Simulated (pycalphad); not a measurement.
All values are pycalphad results on the COST 507 light-alloy database (1999) (1 atm), not direct measurements. These are 1990s assessments: newer ones move some temperatures and phases. Kinetics are ignored, which matters at the lower temperatures.

Q: How does the equilibrium phase assembly of Si-71.21Ti (wt.%) change on cooling from 2600 K to 500 K?

A: 
```
T (K)      phases above     phases below
------  ---------------  ---------------
2378.6           liquid  liquid + SI3TI5
2192.5  liquid + SI3TI5  SI3TI5 + SI4TI5
```
Changes were sought between steps of 100 K, so a narrower field can be missed.

Database names, with the compositions (at.%) that they take in these runs: SI3TI5: Ti 60-62 Si 38-40; SI4TI5: Ti 56 Si 44.
